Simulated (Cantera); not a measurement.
Equilibrium for carbon deposition, reforming and gasification: CH4 + CO2 + N2

Input: 1 mol CH4, 0.47 mol CO2, 13 mol N2, held at 1.60 mbar.

Cantera equilibrium calculation (NASA polynomials, part measured and part estimated; ideal gas, pure solids and liquids). Candidate condensed phases: C, C6H6, C7H8, C8H18, H2O; 136 gas species. Kinetics and transport are ignored.

From 375 °C to 1075 °C the condensed part is C(graphite). The main C-bearing gas is CO2 at 375 °C and CO at 1075 °C. The share of C in condensed phases is highest at 375 °C (63.4 %) and lowest at 1075 °C (35.9 %).

```csv
T (°C),x N2,x H2,x CO,x CO2,n C(graphite)
375,0.838,0.119,0.0160,0.0181,0.931
475,0.819,0.125,0.0528,0.00268,0.587
575,0.816,0.125,0.0586,0.000126,0.533
675,0.816,0.125,0.0589,9.74e-6,0.530
775,0.816,0.125,0.0590,1.23e-6,0.530
875,0.816,0.125,0.0590,2.26e-7,0.530
975,0.816,0.125,0.0590,5.50e-8,0.529
1075,0.815,0.125,0.0590,1.66e-8,0.528
```
x: gas mole fraction; n: condensed amount in mol.
